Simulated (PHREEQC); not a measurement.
0.63 mol of Quartz (SiO2) reacts with 1 kg of water at 80 °C by the database's rate law, with 3.7 m² per mol, salt factor 1. Oxygen is held at 0.21 atm. No CO2 enters from the air. Precipitation was switched off in this run.

All values are PHREEQC results (ion-association model, phreeqc.dat), not measurements.

### Question
Predict dissolved Si (mol/kgw) at time (s) = 1000000, 2000000, 2500000, 4500000, 7000000.

### Answer
```json
[
 {"time (s)": "1000000", "dissolved Si (mol/kgw)": "1.33e-5"},
 {"time (s)": "2000000", "dissolved Si (mol/kgw)": "2.63e-5"},
 {"time (s)": "2500000", "dissolved Si (mol/kgw)": "3.27e-5"},
 {"time (s)": "4500000", "dissolved Si (mol/kgw)": "5.73e-5"},
 {"time (s)": "7000000", "dissolved Si (mol/kgw)": "8.63e-5"}
]
```

At this temperature some constants are extrapolated from 25 °C, and those without enthalpy data are left unchanged.
